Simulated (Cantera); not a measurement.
Input: 1 mol SiH2Cl2, a varied amount of NO, at 1000 Pa.

Method: chemical equilibrium by Gibbs-energy minimisation in Cantera with the NASA 1993 tables (ideal gas, pure condensed phases). Candidate condensed phases: H2O, NH4Cl, Si, SiO2, Si2N2O, Si3N4; 47 gas species. Mutual solubility and eutectic melting of coexisting phases are not modelled. The tables' values for SiCl3 are old estimates. The tables hold silica as quartz up to 1696 K and as liquid above; real silica turns to tridymite and cristobalite and melts near 1996 K. Rates play no part.

Stable condensed phases, one row left out:

```
T in K \ n(NO) in mol
         0.16 0.28 0.49 0.87  1.6  2.7  4.9
   2100     A    B    B    B    C    C    C
   1950     A    B    B    B    C    C    C
   1800     A    B    B    C    C    C    C
   1650     D    D    E    E    C    C    C
   1500     F    E    E    E    E    C    C
   1200     G    G    E    E    E    C    C
   1050     G    G    E    E    E    C    C
    900     G    G    E    E    E    C    C
    750     G    G    E    E    E    C    C
    600     G    G    E    E    E    C    C
```

A: Si; B: gas only; C: SiO2; D: Si2N2O; E: SiO2 + Si2N2O; F: Si + Si2N2O; G: Si + SiO2 + Si2N2O.

Q: Give the row for 1350 K.

A: 0.16: Si + SiO2 + Si2N2O; 0.28: SiO2 + Si2N2O; 0.49: SiO2 + Si2N2O; 0.87: SiO2 + Si2N2O; 1.6: SiO2 + Si2N2O; 2.7: SiO2; 4.9: SiO2.
